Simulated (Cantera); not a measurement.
Standard-state values (1 bar) from the NASA 1993 polynomials, evaluated with Cantera. Values are per mole of reaction as written; species without (g) are pure solids or liquids, kept so even where they would boil at 1 bar. TiO: taken at fixed stoichiometry.

**Question.** Between 1373 and 1898 K, where is each reaction favourable under standard conditions?
- 3 TiO + O₂(g) → Ti₃O₅
- TiO + NO(g) → TiO₂ + N(g)
- 2 NO₂(g) + 4 Ti₂O₃ → 8 TiO₂ + N₂(g)

**Answer.** 
- 3 TiO + O₂(g) → Ti₃O₅: ΔG° is -618 kJ at 1373 K and -536 kJ at 1898 K; it stays negative (K > 1). ΔH° is -833 kJ and ΔS° -156 J/K at 1898 K.
- TiO + NO(g) → TiO₂ + N(g): ΔG° is 30 kJ at 1373 K and 49 kJ at 1898 K; it stays positive (K < 1). ΔH° is -24 kJ and ΔS° -39 J/K at 1898 K.
- 2 NO₂(g) + 4 Ti₂O₃ → 8 TiO₂ + N₂(g): ΔG° is -1229 kJ at 1373 K and -1081 kJ at 1898 K; it stays negative (K > 1). ΔH° is -1634 kJ and ΔS° -291 J/K at 1898 K.
